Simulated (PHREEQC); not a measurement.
Solution (25 °C): 0.0038 mol Na2HAsO4, 0.27 mol NH4Br and 3.9e-05 mol NH4HSO4 per kg of water. It is in equilibrium with CO2 at log p = -1 (atm). Otherwise closed; pH follows from the charge balance.

All values are PHREEQC results (ion-association model, wateq4f.dat), not measurements.

Each row changes one thing in this solution. No solid was allowed to form.

```json
[
 {"case": "as made", "pH": "6.14", "ionic strength (mol/kgw)": "0.278", "CO2 (mol/kgw)": "0.00319", "HCO3- (mol/kgw)": "0.00286", "NH3 (mol/kgw)": "0.000157", "SO4-2 (mol/kgw)": "2.02e-5"},
 {"case": "Na2HAsO4 left out", "pH": "4.23", "ionic strength (mol/kgw)": "0.270", "CO2 (mol/kgw)": "0.00320", "HCO3- (mol/kgw)": "3.47e-5", "NH3 (mol/kgw)": "1.91e-6", "SO4-2 (mol/kgw)": "2.02e-5"},
 {"case": "0.11 mol/kgw H2SO4 added", "pH": "0.97", "ionic strength (mol/kgw)": "0.423", "CO2 (mol/kgw)": "0.00309", "HCO3- (mol/kgw)": "1.97e-8", "NH3 (mol/kgw)": "9.79e-10", "SO4-2 (mol/kgw)": "0.0213"},
 {"case": "Na2HAsO4 from 0.0038 to 0.00418 mol/kgw", "pH": "6.18", "ionic strength (mol/kgw)": "0.279", "CO2 (mol/kgw)": "0.00319", "HCO3- (mol/kgw)": "0.00310", "NH3 (mol/kgw)": "0.000170", "SO4-2 (mol/kgw)": "2.02e-5"},
 {"case": "NH4HSO4 from 3.9e-05 to 3.9e-06 mol/kgw", "pH": "6.15", "ionic strength (mol/kgw)": "0.278", "CO2 (mol/kgw)": "0.00319", "HCO3- (mol/kgw)": "0.00289", "NH3 (mol/kgw)": "0.000158", "SO4-2 (mol/kgw)": "2.02e-6"},
 {"case": "NH4Br from 0.27 to 0.135 mol/kgw", "pH": "6.17", "ionic strength (mol/kgw)": "0.143", "CO2 (mol/kgw)": "0.00329", "HCO3- (mol/kgw)": "0.00295", "NH3 (mol/kgw)": "8.78e-5", "SO4-2 (mol/kgw)": "2.46e-5"},
 {"case": "NH4HSO4 from 3.9e-05 to 0.000195 mol/kgw", "pH": "6.12", "ionic strength (mol/kgw)": "0.278", "CO2 (mol/kgw)": "0.00319", "HCO3- (mol/kgw)": "0.00274", "NH3 (mol/kgw)": "0.000150", "SO4-2 (mol/kgw)": "0.000101"},
 {"case": "temperature from 25 to 60 °C", "pH": "6.13", "ionic strength (mol/kgw)": "0.277", "CO2 (mol/kgw)": "0.00154", "HCO3- (mol/kgw)": "0.00157", "NH3 (mol/kgw)": "0.00134", "SO4-2 (mol/kgw)": "2.10e-5"},
 {"case": "Na2HAsO4 from 0.0038 to 0.0076 mol/kgw", "pH": "6.38", "ionic strength (mol/kgw)": "0.287", "CO2 (mol/kgw)": "0.00319", "HCO3- (mol/kgw)": "0.00501", "NH3 (mol/kgw)": "0.000273", "SO4-2 (mol/kgw)": "2.02e-5"}
]
```

At this temperature some constants are extrapolated from 25 °C, and those without enthalpy data are left unchanged.
